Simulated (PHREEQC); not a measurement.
Solution (20 °C): 170 mmol/kgw MnSO4, 9.3 mmol/kgw CaCl2, 0.042 mmol/kgw NaF and 0.41 mmol/kgw Na2SO4. Closed to the air; pH follows from the charge balance.

The numbers come from PHREEQC with the ion-association model, phreeqc.dat.

Give the saturation index SI = log(IAP/K) of Gypsum (CaSO4:2H2O), Fluorite (CaF2), before anything precipitates. Which could form?

Gypsum +0.02; Fluorite -1.46. Supersaturated: Gypsum. (pH 6.40.)

A positive SI says that a solid can form, not how fast.
